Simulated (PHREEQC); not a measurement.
PHREEQC input (ion-association model, wateq4f.dat):

```
SOLUTION 1
  temp 37
  units mmol/kgw
  pH 7 charge
  Cl 21.85
  Cd 5.7
  Na 0.65
END
```

Output (species under 1e-10 mol/kgw left out):

```
Initial solution 1.

-----------------------------Solution composition------------------------------

	Elements           Molality       Moles

	Cd                5.700e-03   5.700e-03
	Cl                2.185e-02   2.185e-02
	Na                6.500e-04   6.500e-04

----------------------------Description of solution----------------------------

                                       pH  =   2.062      Charge balance
                                       pe  =   4.000
                        Activity of water  =   0.999
                 Ionic strength (mol/kgw)  =   2.142e-02
                       Mass of water (kg)  =   1.000e+00
                 Total alkalinity (eq/kg)  =  -9.800e-03
                       Temperature (°C)  =  37.00
                  Electrical balance (eq)  =   1.119e-17
 Percent error, 100*(Cat-|An|)/(Cat+|An|)  =   0.00
                               Iterations  =  10
                                  Total H  = 1.110222e+02
                                  Total O  = 5.550622e+01

----------------------------Distribution of species----------------------------

                                               Log       Log       Log    mole V
   Species          Molality    Activity  Molality  Activity     Gamma  cm³/mol

   H+              9.800e-03   8.671e-03    -2.009    -2.062    -0.053      0.00
   H2O             5.551e+01   9.994e-01     1.744    -0.000     0.000     18.14
Cd            5.700e-03
   CdCl+           2.809e-03   2.429e-03    -2.551    -2.615    -0.063     (0)
   Cd+2            2.720e-03   1.520e-03    -2.565    -2.818    -0.253     (0)
   CdCl2           1.692e-04   1.701e-04    -3.772    -3.769     0.002     (0)
   CdCl3-          2.377e-06   2.055e-06    -5.624    -5.687    -0.063     (0)
   CdOHCl          1.471e-10   1.478e-10    -9.832    -9.830     0.002     (0)
Cl            2.185e-02
   Cl-             1.870e-02   1.610e-02    -1.728    -1.793    -0.065     (0)
   CdCl+           2.809e-03   2.429e-03    -2.551    -2.615    -0.063     (0)
   CdCl2           1.692e-04   1.701e-04    -3.772    -3.769     0.002     (0)
   CdCl3-          2.377e-06   2.055e-06    -5.624    -5.687    -0.063     (0)
   CdOHCl          1.471e-10   1.478e-10    -9.832    -9.830     0.002     (0)
Na            6.500e-04
   Na+             6.500e-04   5.631e-04    -3.187    -3.249    -0.062     (0)

------------------------------Saturation indices-------------------------------

  Phase               SI** log IAP   log K(310 K,   1 atm)

  Cd(gamma)       -23.89    -10.82   13.08  Cd
  Cd(OH)2         -12.34      1.31   13.65  Cd(OH)2
  Cd(OH)2(a)      -11.84      1.31   13.14  Cd(OH)2
  CdCl2            -5.60     -6.40   -0.81  CdCl2
  CdCl2:2.5H2O     -4.51     -6.41   -1.89  CdCl2:2.5H2O
  CdCl2:H2O        -4.64     -6.40   -1.76  CdCl2:H2O
  CdMetal         -23.80    -10.82   12.98  Cd
  CdOHCl           -5.86     -2.55    3.31  CdOHCl
  H2(g)           -12.12    -15.32   -3.20  H2
  H2O(g)           -1.21     -0.00    1.21  H2O
  Halite           -6.65     -5.04    1.61  NaCl
  Monteponite     -11.76      1.31   13.07  CdO
  O2(g)           -55.04    -58.01   -2.97  O2

**For a gas, SI = log10(fugacity). Fugacity = pressure * phi / 1 atm.
  For ideal gases, phi = 1.
```

This is a speciation only: nothing precipitates in the calculation. Constants without temperature data keep their 25 °C values here. Rows of some solids may be left out of the saturation table. The pe isn't typed and stays at its default of 4, so the indices of metals, sulfur and redox gases mean little. Solids whose constants lack an enthalpy keep their 25 °C log K in the table.
